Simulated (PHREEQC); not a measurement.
Part of a PHREEQC output (ion-association model, wateq4f.dat) (species under 1e-09 mol/kgw left out):

```
Initial solution 1.

-----------------------------Solution composition------------------------------

	Elements           Molality       Moles

	Br                1.800e-02   1.800e-02
	Cl                1.120e-01   1.120e-01
	Ni                5.600e-02   5.600e-02

----------------------------Description of solution----------------------------

                                       pH  =   1.851      Charge balance
                                       pe  =   4.000
                        Activity of water  =   0.997
                 Ionic strength (mol/kgw)  =   1.752e-01
                       Mass of water (kg)  =   1.000e+00
                 Total alkalinity (eq/kg)  =  -1.800e-02
                       Temperature (°C)  =  85.00
                  Electrical balance (eq)  =   2.498e-13
 Percent error, 100*(Cat-|An|)/(Cat+|An|)  =   0.00
                               Iterations  =   9
                                  Total H  = 1.110304e+02
                                  Total O  = 5.550622e+01

----------------------------Distribution of species----------------------------

                                               Log       Log       Log    mole V
   Species          Molality    Activity  Molality  Activity     Gamma  cm³/mol

   H+              1.800e-02   1.409e-02    -1.745    -1.851    -0.106      0.00
   H2O             5.551e+01   9.966e-01     1.744    -0.001     0.000     18.60
Br            1.800e-02
   Br-             1.724e-02   1.248e-02    -1.764    -1.904    -0.140     (0)
   NiBr+           7.636e-04   5.530e-04    -3.117    -3.257    -0.140     (0)
Cl            1.120e-01
   Cl-             1.070e-01   7.422e-02    -0.970    -1.129    -0.159     (0)
   NiCl+           3.607e-03   2.612e-03    -2.443    -2.583    -0.140     (0)
   NiCl2           6.761e-04   7.039e-04    -3.170    -3.152     0.018     (0)
Ni            5.600e-02
   Ni+2            5.095e-02   1.401e-02    -1.293    -1.854    -0.561     (0)
   NiCl+           3.607e-03   2.612e-03    -2.443    -2.583    -0.140     (0)
   NiBr+           7.636e-04   5.530e-04    -3.117    -3.257    -0.140     (0)
   NiCl2           6.761e-04   7.039e-04    -3.170    -3.152     0.018     (0)
   NiOH+           6.327e-09   4.582e-09    -8.199    -8.339    -0.140     (0)

------------------------------Saturation indices-------------------------------

  Phase               SI** log IAP   log K(358 K,   1 atm)

  Bunsenite        -7.67      1.85    9.51  NiO
  H2(g)           -11.70    -15.07   -3.37  H2
  H2O(g)           -0.22     -0.00    0.22  H2O
  Ni(OH)2         -12.69      1.85   14.54  Ni(OH)2
  O2(g)           -43.02    -46.13   -3.11  O2

**For a gas, SI = log10(fugacity). Fugacity = pressure * phi / 1 atm.
  For ideal gases, phi = 1.
```

Task: What share of the Br does its main species hold, and what mean charge does dissolved Br carry?

Result: Br- holds 96 % of the Br; over all its species the charge per Br is -0.92.

This is a speciation only: nothing precipitates in the calculation. Away from 25 °C the constants follow the database's enthalpies or fits; those with neither stay at their 25 °C values. Rows of some solids may be left out of the saturation table. The pe isn't typed and stays at its default of 4, so the indices of metals, sulfur and redox gases mean little. Solids whose constants lack an enthalpy keep their 25 °C log K in the table.
